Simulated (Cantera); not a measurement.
Ignition delay

Mixture: C2H4 : O2 : N2 = 1 : 2.14 : 8.06 (molar parts), equivalence ratio 1.4, at 5.00 bar, adiabatic and at constant pressure. Ignition delay is the time to a rise of 400 K.

Computed with Cantera and GRI-Mech 3.0 (53 species, 325 reactions). GRI-Mech 3.0 was tuned for natural gas; its chemistry of ethylene as a main component is partial and can be far from experiment.

| T0 (K) | delay (ms) |
|---|---|
| 1048 | 44.7 |
| 1123 | 6.62 |
| 1198 | 0.827 |
| 1273 | 0.139 |
| 1348 | 0.0331 |
| 1423 | 0.0137 |

* **apparent activation energy between 1273 and 1423 K**: 230 kJ/mol
